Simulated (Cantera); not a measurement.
An isothermal, constant-pressure homogeneous reactor starts with 0.524 % C2H6, 0.701 % O2, 98.8 % N2, equivalence ratio 2.6, at 1350 K and 7050 Torr.

Model: GRI-Mech 3.0 (53 species, 325 reactions), integrated in Cantera.

One state of this run: x C2H6 = 1.75e-5; x O2 = 0.000591; x HO2 = 5.53e-7; x O = 1.76e-8; x CO = 0.00621; x CO2 = 0.000407; x HCN = 4.39e-8. x: mole fraction; the columns are a selection and need not sum to one.

Task: Which value of t (s) does it belong to?
A. 0.00525
B. 0.0725
C. 7.43e-6
D. 0.000381

Result: A, 0.00525
